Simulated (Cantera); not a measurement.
## Thermodynamics of titanium nitride, carbide and oxide coatings, feed Ti(OiPr)4 + N2 + H2 + C3H8

Input: 1 mol Ti(OiPr)4, 22 mol N2, a varied amount of H2, 0.59 mol C3H8, at 1448.15 K and 0.0580 bar.

Equilibrium computed with Cantera from the NASA thermochemical tables; the gas is ideal and each condensed phase is pure. Candidate condensed phases: C, C6H6, C7H8, C8H18, H2O, Ti, TiC, TiN, TiO, TiO2, Ti2O3, Ti3O5, Ti4O7; 139 gas species. The feed counts by its element totals alone. TiN: taken at fixed stoichiometry. Equilibrium is a limit: real reactors are often held back by kinetics, nucleation or transport.

```
n(H2) (mol)   x H2    x N2    x CO     x HCN     x CH4  n C(graphite)  n TiN(s)
-----------  -----  ------  ------  --------  --------  -------------  --------
20           0.587   0.347  0.0647  0.000327   6.67e-5           9.75      1.00
32           0.654   0.291  0.0542  0.000316   8.28e-5           9.74      1.00
50           0.722   0.234  0.0435  0.000297  0.000101           9.73      1.00
79           0.789   0.178  0.0331  0.000271  0.000120           9.72      1.00
130          0.851   0.125  0.0233  0.000236  0.000140           9.70      1.00
200          0.894  0.0888  0.0165  0.000204  0.000155           9.68      1.00
320          0.929  0.0593  0.0111  0.000170  0.000167           9.64      1.00
```
x: gas mole fraction; n: condensed amount in mol.

From 20 mol H2 to 320 mol H2 the condensed part is C(graphite) + TiN(s).
